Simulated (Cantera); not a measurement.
Cantera with NASA thermochemical tables; ideal gases at 1 bar, condensed phases pure. Values are per mole of reaction as written; species without (g) are pure solids or liquids, kept so even where they would boil at 1 bar.

3 CaF2 + 2 N(g) = 2 NF3(g) + 3 Ca

```
T (K)  ΔH° (kJ)  ΔS° (J/K)  ΔG° (kJ)  log10 K  condensed phases
-----  --------  ---------  --------  -------  ----------------
300      2468.8      136.5    2427.9  -422.72    CaF2(s), Ca(s)
1073     2433.1       75.5    2352.2  -114.50    CaF2(s), Ca(s)
1123     2456.1       96.0    2348.3  -109.22    CaF2(s), Ca(l)
1173          …          …         …        …    CaF2(s), Ca(l)
1223          …          …         …        …    CaF2(s), Ca(l)
1273          …          …         …        …    CaF2(s), Ca(l)
1323     2444.8       86.8    2329.9   -91.99    CaF2(s), Ca(l)
1373     2441.5       84.3    2325.7   -88.48    CaF2(s), Ca(l)
1423     2437.9       81.8    2321.5   -85.22    CaF2(s), Ca(l)
1473     2417.1       67.3    2318.0   -82.20    CaF2(s), Ca(l)
1523     2410.6       62.9    2314.8   -79.39    CaF2(s), Ca(l)
1573     2404.0       58.7    2311.7   -76.76    CaF2(s), Ca(l)
```

Question: Complete the blanks.

Answer: 
- 1173, ΔH° (kJ): 2453.6
- 1173, ΔS° (J/K): 93.8
- 1173, ΔG° (kJ): 2343.5
- 1173, log10 K: -104.36
- 1223, ΔH° (kJ): 2450.9
- 1223, ΔS° (J/K): 91.6
- 1223, ΔG° (kJ): 2338.9
- 1223, log10 K: -99.89
- 1273, ΔH° (kJ): 2448.0
- 1273, ΔS° (J/K): 89.3
- 1273, ΔG° (kJ): 2334.3
- 1273, log10 K: -95.78
